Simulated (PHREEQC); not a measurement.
Predominance of Ag at 40 °C: total Ag 3e-06 mol/kgw, S(6) 0.0093, Cl 0.00024, in an inert sodium salt; pH is set by adding NaOH or an inert acid, and the ionic strength runs from 0.039 to 0.50 mol/kgw over the map. No CO2 enters from the air. The second axis is pe, inside the stability field of water, with full redox equilibrium. The run lets Cerargyrite, Ag2O, Ag2SO4, Acanthite, AgMetal precipitate or redissolve, and no other solid.  Each point names the form that holds most of the Ag.

The numbers come from PHREEQC with the ion-association model, wateq4f.dat.

Q: Which form predominates at each of these points? (1) pH 10, pe 0 (Eh 0.00 V); (2) pH 7, pe 10 (Eh 0.62 V); (3) pH 2, pe 5 (Eh 0.31 V); (4) pH 3, pe -1 (Eh -0.06 V); (5) pH 4, pe 9 (Eh 0.56 V); (6) pH 3, pe 0 (Eh 0.00 V).

A: (1) AgMetal (solid); (2) Ag+; (3) AgMetal (solid); (4) Acanthite (solid); (5) Ag+; (6) Acanthite (solid).

Phases and species missing from the database can't appear, and slow reactions may keep a real system off this map. At this temperature some constants are extrapolated from 25 °C, and those without enthalpy data are left unchanged. Bromine and chlorine redox is not in the database.
